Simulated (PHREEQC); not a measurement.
A made-up water analysis in mg/kgw, 20 °C, pH 4:

```tsv
constituent	mg/kgw
Na	1820
K	37.7
Ca	10
Mg	116
Cl	937
S(6) as SO4	2830
Mn(2)	23.8
Ba	2.75
```

Cl is adjusted to close the charge balance.
Valence states are taken as typed.

The numbers come from PHREEQC with the Pitzer model, pitzer.dat.

The ionic strength comes out as 0.126 mol/kgw. What activity coefficients do Na+, SO4-2, Ca+2, H+, Mn+2 get?

Na+ 0.75, SO4-2 0.29, Ca+2 0.23, H+ 0.74, Mn+2 0.25. Single-ion values are on the MacInnes scale.

Precipitation was switched off in this run. The solution is supersaturated, for example in Barite, so a real one may precipitate; this is no full list. Complexes and solids missing from the database can't appear.
